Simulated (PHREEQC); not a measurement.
PHREEQC input (ion-association model, phreeqc.dat):

```
SOLUTION 1
  temp 25
  units mmol/kgw
  pH 7 charge
  S(-2) 2.3
  N(-3) 2.3
  Cl 0.06
  Fe(2) 0.03
END
```

Output (species under 1e-08 mol/kgw left out):

```
Initial solution 1.

-----------------------------Solution composition------------------------------

	Elements           Molality       Moles

	Cl                6.000e-05   6.000e-05
	Fe(2)             3.000e-05   3.000e-05
	N(-3)             2.300e-03   2.300e-03
	S(-2)             2.300e-03   2.300e-03

----------------------------Description of solution----------------------------

                                       pH  =   8.084      Charge balance
                                       pe  =   4.000
    Specific Conductance (µS/cm,  25°C)  = 290
                        Density (g/cm³)  =   0.99707
                               Volume (L)  =   1.00306
                        Activity of water  =   1.000
                 Ionic strength (mol/kgw)  =   2.158e-03
                       Mass of water (kg)  =   1.000e+00
                 Total alkalinity (eq/kg)  =   2.300e-03
                       Temperature (°C)  =  25.00
                  Electrical balance (eq)  =  -3.323e-14
 Percent error, 100*(Cat-|An|)/(Cat+|An|)  =  -0.00
                               Iterations  =  10
                                  Total H  = 1.110239e+02
                                  Total O  = 5.550622e+01

----------------------------Distribution of species----------------------------

                                               Log       Log       Log    mole V
   Species          Molality    Activity  Molality  Activity     Gamma  cm³/mol

   OH-             1.294e-06   1.229e-06    -5.888    -5.911    -0.022     -4.09
   H2O             5.551e+01   9.999e-01     1.744    -0.000     0.000     18.07
Cl            6.000e-05
   Cl-             6.000e-05   5.698e-05    -4.222    -4.244    -0.022     18.09
Fe(2)         3.000e-05
   Fe(HS)2         2.443e-05   2.444e-05    -4.612    -4.612     0.000     (0)
   Fe(HS)3-        5.564e-06   5.285e-06    -5.255    -5.277    -0.022     (0)
N(-3)         2.300e-03
   NH4+            2.158e-03   2.048e-03    -2.666    -2.689    -0.023     17.98
   NH3             1.416e-04   1.417e-04    -3.849    -3.849     0.000     24.42
S(-2)         2.300e-03
   HS-             2.091e-03   1.986e-03    -2.680    -2.702    -0.022     20.62
   H2S             1.429e-04   1.430e-04    -3.845    -3.845     0.000     37.16
   Fe(HS)2         2.443e-05   2.444e-05    -4.612    -4.612     0.000     (0)
   Fe(HS)3-        5.564e-06   5.285e-06    -5.255    -5.277    -0.022     (0)
   S-2             3.567e-08   2.912e-08    -7.448    -7.536    -0.088     (0)

------------------------------Saturation indices-------------------------------

  Phase               SI** log IAP   log K(298 K,   1 atm)

  FeS(ppt)          1.14     -2.78   -3.92  FeS
  H2(g)           -24.22    -27.32   -3.10  H2
  H2O(g)           -1.50     -0.00    1.50  H2O
  H2S(g)           -2.79    -10.79   -7.99  H2S
  Mackinawite       1.87     -2.78   -4.65  FeS
  NH3(g)           -5.64     -3.85    1.80  NH3
  O2(g)           -34.85    -37.74   -2.89  O2
  Pyrite           29.09     10.61  -18.48  FeS2
  Sulfur           15.44     20.32    4.88  S

**For a gas, SI = log10(fugacity). Fugacity = pressure * phi / 1 atm.
  For ideal gases, phi = 1.
```

Precipitation was switched off in this run. The solution is supersaturated, for example in Mackinawite, FeS(ppt), so a real one may precipitate; this is no full list. Species that the database lacks are ignored. Rows of some solids may be left out of the saturation table. The pe isn't typed and stays at its default of 4, so the indices of metals, sulfur and redox gases mean little.
